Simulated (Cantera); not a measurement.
Input: 1 mol acetone, 0.11 mol CO2, 23 mol H2, at 2673 K and 0.443 Torr.

Method: chemical equilibrium by Gibbs-energy minimisation in Cantera with the NASA 1993 tables (ideal gas, pure condensed phases). Candidate condensed phases: C, C6H6, C7H8, C8H18, H2O; 110 gas species. The feed counts by its element totals alone. The numbers say what is thermodynamically allowed, not how fast it happens.

Base state: H 0.810, H2 0.147, CO 0.0261, C3 0.00895, C2H2 (acetylene) 0.00285, C 0.00248, C2H 0.00158, C2 0.000896 (mole fractions); condensed: gas only.

Problem. What changes in the equilibrium state with this change: acetone replaced by C2H6?

Solution. 
| species | before | after |
|---|---|---|
| H | 0.810 | 0.825 |
| H2 | 0.147 | 0.153 |
| C3 | 0.00895 | 0.00913 |
| CO | 0.0261 | 0.00482 |
| C4H2 | 2.29e-5 | 2.44e-5 |
| C2H2 (acetylene) | 0.00285 | 0.00300 |
| C5 | 4.88e-5 | 5.04e-5 |
| C2H | 0.00158 | 0.00164 |
| C4 | 1.02e-5 | 1.04e-5 |

Problem. What changes in the equilibrium state with this change: CO2 from 0.11 to 0.54 mol?

Solution. 
```json
[
 {"species": "H", "before": "0.810", "after": "0.800"},
 {"species": "H2", "before": "0.147", "after": "0.144"},
 {"species": "CO", "before": "0.0261", "after": "0.0437"},
 {"species": "C5", "before": "4.88e-5", "after": "2.91e-5"},
 {"species": "C4H2", "before": "2.29e-5", "after": "1.47e-5"},
 {"species": "C4", "before": "1.02e-5", "after": "6.71e-6"},
 {"species": "C3", "before": "0.00895", "after": "0.00656"},
 {"species": "C2H2 (acetylene)", "before": "0.00285", "after": "0.00226"}
]
```
